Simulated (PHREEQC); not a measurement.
LiOH is added in steps, without added water, to 1 kg of water holding 4.9 mmol/kgw CdCl2 and 36 mmol/kgw Na2SO4, at 9.3 °C. O2 is buffered at 0.21 atm. No CO2 enters from the air. Precipitation was switched off in this run.

Base run: PHREEQC, ion-association model, wateq4f.dat. Each further column changes one thing. The table gives pH.

```
LiOH added (mol)   base  Na2SO4 left out  diluted 2-fold with water  CdCl2 from 0.0049 to 0.00441 mol/kgw
----------------  -----  ---------------  -------------------------  ------------------------------------
0                  6.59             6.18                       6.71                                  6.63
0.001406           9.98             9.55                      10.22                                 10.04
0.002344          10.21             9.83                      10.47                                 10.27
0.00375           10.44            10.12                      10.81                                 10.50
0.005156          10.63            10.37                      11.28                                 10.70
0.006094          10.75            10.54                      11.58                                 10.83
0.0075            10.95            10.82                      11.86                                 11.07
```

In at least one series the solution becomes supersaturated in solids that the run did not let form, among them Cd(OH)2, CdOHCl. At this temperature some constants are extrapolated from 25 °C, and those without enthalpy data are left unchanged.
